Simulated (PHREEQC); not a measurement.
PHREEQC input (ion-association model, phreeqc.dat):

```
SOLUTION 1
  temp 25
  units mol/kgw
  pH 7 charge
  C(4) 0.012
  K 0.012
  Na 5.5e-05
END
```

Output (species under 1e-08 mol/kgw left out):

```
Initial solution 1.

-----------------------------Solution composition------------------------------

	Elements           Molality       Moles

	C(4)              1.200e-02   1.200e-02
	K                 1.200e-02   1.200e-02
	Na                5.500e-05   5.500e-05

----------------------------Description of solution----------------------------

                                       pH  =   8.330      Charge balance
                                       pe  =   4.000
    Specific Conductance (µS/cm,  25°C)  = 1321
                        Density (g/cm³)  =   0.99784
                               Volume (L)  =   1.00337
                        Activity of water  =   1.000
                 Ionic strength (mol/kgw)  =   1.222e-02
                       Mass of water (kg)  =   1.000e+00
                 Total alkalinity (eq/kg)  =   1.206e-02
                       Total CO2 (mol/kg)  =   1.200e-02
                       Temperature (°C)  =  25.00
                  Electrical balance (eq)  =   8.094e-16
 Percent error, 100*(Cat-|An|)/(Cat+|An|)  =   0.00
                               Iterations  =   7
                                  Total H  = 1.110242e+02
                                  Total O  = 5.554211e+01

----------------------------Distribution of species----------------------------

                                               Log       Log       Log    mole V
   Species          Molality    Activity  Molality  Activity     Gamma  cm³/mol

   OH-             2.427e-06   2.163e-06    -5.615    -5.665    -0.050     -4.02
   H2O             5.551e+01   9.996e-01     1.744    -0.000     0.000     18.07
C(4)          1.200e-02
   HCO3-           1.173e-02   1.052e-02    -1.931    -1.978    -0.047     24.78
   CO3-2           1.628e-04   1.055e-04    -3.788    -3.977    -0.189     -4.97
   CO2             1.104e-04   1.107e-04    -3.957    -3.956     0.001     34.43
   NaHCO3          2.884e-07   2.892e-07    -6.540    -6.539     0.001      1.80
   NaCO3-          1.075e-07   9.601e-08    -6.969    -7.018    -0.049     -0.90
K             1.200e-02
   K+              1.200e-02   1.070e-02    -1.921    -1.971    -0.050      9.08
Na            5.500e-05
   Na+             5.460e-05   4.888e-05    -4.263    -4.311    -0.048     -1.36
   NaHCO3          2.884e-07   2.892e-07    -6.540    -6.539     0.001      1.80
   NaCO3-          1.075e-07   9.601e-08    -6.969    -7.018    -0.049     -0.90

------------------------------Saturation indices-------------------------------

  Phase               SI** log IAP   log K(298 K,   1 atm)

  CO2(g)           -2.49     -3.96   -1.47  CO2
  H2(g)           -24.71    -27.81   -3.10  H2
  H2O(g)           -1.50     -0.00    1.50  H2O
  O2(g)           -33.87    -36.76   -2.89  O2

**For a gas, SI = log10(fugacity). Fugacity = pressure * phi / 1 atm.
  For ideal gases, phi = 1.
```

This is a speciation only: nothing precipitates in the calculation. Complexes and solids missing from the database can't appear. Rows of some solids may be left out of the saturation table. The pe isn't typed and stays at its default of 4, so the indices of metals, sulfur and redox gases mean little.
